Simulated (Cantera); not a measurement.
What does this Cantera script print?

```python
import numpy as np
import cantera as ct

gas_names = """
    H HO2 H2 H2O H2O2 O OH O2 O3 Si SiH SiH2 SiH3 SiH4 SiO SiO2 Si2 Si3
""".split()
cond_names = """
    H2O(s) H2O(L) Si(cr) Si(L) SiO2(Lqz) SiO2(hqz) SiO2(L)
""".split()


# ... load() reads the species with a 1 bar reference pressure and builds the phases ...
atoms = {
    'SiH4': {'Si': 1, 'H': 4},
    'H2O': {'H': 2, 'O': 1},
    'H2': {'H': 2},
}
top_T = {}  # K; cautious upper limits of use, not melting points


# ... equilibrate(T, P, feed) seeds the gas with the atoms and calls Mixture.equilibrate('TP', solver="vcs", rtol=1e-11, max_steps=5000) ...
results = []
P = 900  # Pa
for T in [1298, 1323, 1348, 1373, 1398, 1423, 1448, 1473, 1498, 1523]:
    for m in [5.2, 12, 20, 27, 34, 41, 48, 56, 63]:
        feed = {'SiH4': 1, 'H2O': 0.95, 'H2': m}  # mol
        mix = equilibrate(T, P, feed)
        results.append((T, P, feed, dict(zip(mix.species_names, mix.species_moles))))

for T, P, feed, n in results:
    print(f"{T:7g} {feed['H2']:10.4g}  " + (" + ".join(c for c in cond_names if n.get(c, 0) > 1e-12) or "gas only"))
```

Result:

```
   1298        5.2  Si(cr) + SiO2(hqz)
   1298         12  Si(cr) + SiO2(hqz)
   1298         20  Si(cr) + SiO2(hqz)
   1298         27  Si(cr) + SiO2(hqz)
   1298         34  Si(cr) + SiO2(hqz)
   1298         41  Si(cr) + SiO2(hqz)
   1298         48  Si(cr) + SiO2(hqz)
   1298         56  Si(cr) + SiO2(hqz)
   1298         63  Si(cr) + SiO2(hqz)
   1323        5.2  Si(cr) + SiO2(hqz)
   1323         12  Si(cr) + SiO2(hqz)
   1323         20  Si(cr) + SiO2(hqz)
   1323         27  Si(cr) + SiO2(hqz)
   1323         34  Si(cr) + SiO2(hqz)
   1323         41  Si(cr) + SiO2(hqz)
   1323         48  Si(cr) + SiO2(hqz)
   1323         56  Si(cr) + SiO2(hqz)
   1323         63  Si(cr) + SiO2(hqz)
   1348        5.2  Si(cr) + SiO2(hqz)
   1348         12  Si(cr) + SiO2(hqz)
   1348         20  Si(cr) + SiO2(hqz)
   1348         27  Si(cr) + SiO2(hqz)
   1348         34  Si(cr) + SiO2(hqz)
   1348         41  Si(cr) + SiO2(hqz)
   1348         48  Si(cr) + SiO2(hqz)
   1348         56  Si(cr) + SiO2(hqz)
   1348         63  Si(cr) + SiO2(hqz)
   1373        5.2  Si(cr) + SiO2(hqz)
   1373         12  Si(cr) + SiO2(hqz)
   1373         20  Si(cr) + SiO2(hqz)
   1373         27  Si(cr) + SiO2(hqz)
   1373         34  Si(cr) + SiO2(hqz)
   1373         41  Si(cr) + SiO2(hqz)
   1373         48  Si(cr) + SiO2(hqz)
   1373         56  Si(cr) + SiO2(hqz)
   1373         63  Si(cr) + SiO2(hqz)
   1398        5.2  Si(cr) + SiO2(hqz)
   1398         12  Si(cr) + SiO2(hqz)
   1398         20  Si(cr) + SiO2(hqz)
   1398         27  Si(cr) + SiO2(hqz)
   1398         34  Si(cr) + SiO2(hqz)
   1398         41  Si(cr) + SiO2(hqz)
   1398         48  Si(cr) + SiO2(hqz)
   1398         56  Si(cr) + SiO2(hqz)
   1398         63  Si(cr) + SiO2(hqz)
   1423        5.2  Si(cr) + SiO2(hqz)
   1423         12  Si(cr) + SiO2(hqz)
   1423         20  Si(cr) + SiO2(hqz)
   1423         27  Si(cr) + SiO2(hqz)
   1423         34  Si(cr) + SiO2(hqz)
   1423         41  Si(cr) + SiO2(hqz)
   1423         48  Si(cr) + SiO2(hqz)
   1423         56  Si(cr) + SiO2(hqz)
   1423         63  Si(cr) + SiO2(hqz)
   1448        5.2  Si(cr) + SiO2(hqz)
   1448         12  Si(cr) + SiO2(hqz)
   1448         20  Si(cr) + SiO2(hqz)
   1448         27  Si(cr) + SiO2(hqz)
   1448         34  Si(cr) + SiO2(hqz)
   1448         41  Si(cr)
   1448         48  Si(cr)
   1448         56  Si(cr)
   1448         63  Si(cr)
   1473        5.2  Si(cr) + SiO2(hqz)
   1473         12  Si(cr) + SiO2(hqz)
   1473         20  Si(cr) + SiO2(hqz)
   1473         27  Si(cr)
   1473         34  Si(cr)
   1473         41  Si(cr)
   1473         48  Si(cr)
   1473         56  Si(cr)
   1473         63  Si(cr)
   1498        5.2  Si(cr) + SiO2(hqz)
   1498         12  Si(cr) + SiO2(hqz)
   1498         20  Si(cr)
   1498         27  Si(cr)
   1498         34  Si(cr)
   1498         41  Si(cr)
   1498         48  Si(cr)
   1498         56  Si(cr)
   1498         63  Si(cr)
   1523        5.2  Si(cr) + SiO2(hqz)
   1523         12  Si(cr)
   1523         20  Si(cr)
   1523         27  Si(cr)
   1523         34  Si(cr)
   1523         41  Si(cr)
   1523         48  Si(cr)
   1523         56  Si(cr)
   1523         63  Si(cr)
```

These are equilibrium values from Cantera (NASA tables, ideal gas, pure condensed phases), not measurements of a reactor. Mutual solubility and eutectic melting of coexisting phases are not modelled. The tables hold silica as quartz up to 1696 K and as liquid above; real silica turns to tridymite and cristobalite and melts near 1996 K.
